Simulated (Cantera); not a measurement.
Charge: 1 mol Ti(NMe2)4, 42 mol H2, at 1525 K and 1.00 bar.

Equilibrium computed with Cantera from the NASA thermochemical tables; the gas is ideal and each condensed phase is pure. Candidate condensed phases: C, C6H6, C7H8, C8H18, Ti, TiC, TiN; 93 gas species. The feed counts by its element totals alone. TiN: taken at fixed stoichiometry. The numbers say what is thermodynamically allowed, not how fast it happens.

Base state: H2 0.971, N2 0.0270, CH4 0.00215, HCN 0.000203, H 2.33e-5, C2H2 (acetylene) 1.17e-5 (mole fractions); condensed: C(graphite) + TiN(s).

What changes in the equilibrium state with this change: temperature from 1525 K to 1298.15 K?


| species | before | after |
|---|---|---|
| H2 | 0.971 | 0.965 |
| N2 | 0.0270 | 0.0272 |
| CH4 | 0.00215 | 0.00742 |
| H | 2.33e-5 | 1.06e-6 |
| C2H2 (acetylene) | 1.17e-5 | 5.40e-7 |
| HCN | 0.000203 | 3.30e-5 |
| NH3 | 9.03e-6 | 1.95e-5 |
| C(graphite), mol | 7.87 | 7.59 |
| TiN(s), mol | 1.00 | 1.00 |
